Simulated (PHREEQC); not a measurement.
0.048 mol of Quartz (SiO2) reacts with 1 kg of water at 25 °C by the database's rate law, with 4.4 m² per mol, salt factor 1. Oxygen is held at 0.21 atm. No CO2 enters from the air. Nothing may precipitate in this run.

Model: ion-association model, phreeqc.dat, run in PHREEQC.

```
time (s)  dissolved Si (mol/kgw)  SI of Quartz
--------  ----------------------  ------------
2000                    8.58e-12         -7.09
3170                    1.36e-11         -6.89
5020                    2.15e-11         -6.69
7960                    3.42e-11         -6.49
12600                   5.41e-11         -6.29
20000                   8.58e-11         -6.09
31700                   1.36e-10         -5.89
79600                   3.42e-10         -5.49
126000                  5.41e-10         -5.29
200000                  8.58e-10         -5.09
317000                   1.36e-9         -4.89
502000                   2.15e-9         -4.69
796000                   3.42e-9         -4.49
1260000                  5.41e-9         -4.29
2000000                  8.58e-9         -4.09
```
